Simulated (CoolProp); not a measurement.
A single-stage vapour-compression cycle with the fluid: evaporating at 270.15 K (dew point), condensing at 309.15 K (bubble point), superheat 5 K, subcooling 5 K, compressor efficiency 0.9, no pressure losses. The same conditions are run with several fluids, on thermodynamics alone (safety and materials aside).

Values from CoolProp's reference Helmholtz-energy equation of state of each fluid (CH3F (R41): Lemmon 2006; neopentane: Lemmon 2006; isopentane: Lemmon 2006; R123: Younglove 1994; R236FA: Pan 2012; n-perfluorobutane: Gao 2022).

Question: Rank CH3F (R41), neopentane, isopentane, R123, R236FA, n-perfluorobutane by cooling COP, highest first.

Answer: R123 (5.63), isopentane (5.58), neopentane (5.45), R236FA (5.35), n-perfluorobutane (4.83), CH3F (R41) (4.28)

```json
[
 {"fluid": "CH3F (R41)", "pressure ratio": "2.62", "discharge temperature (K)": "348.5", "refrigerating effect (kJ/kg)": "255", "volumetric capacity (kJ/m³)": "9420"},
 {"fluid": "neopentane", "pressure ratio": "3.81", "discharge temperature (K)": "309.2", "refrigerating effect (kJ/kg)": "256", "volumetric capacity (kJ/m³)": "525"},
 {"fluid": "isopentane", "pressure ratio": "4.40", "discharge temperature (K)": "310.8", "refrigerating effect (kJ/kg)": "298", "volumetric capacity (kJ/m³)": "290"},
 {"fluid": "R123", "pressure ratio": "4.75", "discharge temperature (K)": "318.4", "refrigerating effect (kJ/kg)": "152", "volumetric capacity (kJ/m³)": "293"},
 {"fluid": "R236FA", "pressure ratio": "4.07", "discharge temperature (K)": "309.7", "refrigerating effect (kJ/kg)": "123", "volumetric capacity (kJ/m³)": "809"},
 {"fluid": "n-perfluorobutane", "pressure ratio": "3.85", "discharge temperature (K)": "309.2", "refrigerating effect (kJ/kg)": "63.7", "volumetric capacity (kJ/m³)": "675"}
]
```

The compression ends wet for: neopentane; n-perfluorobutane.
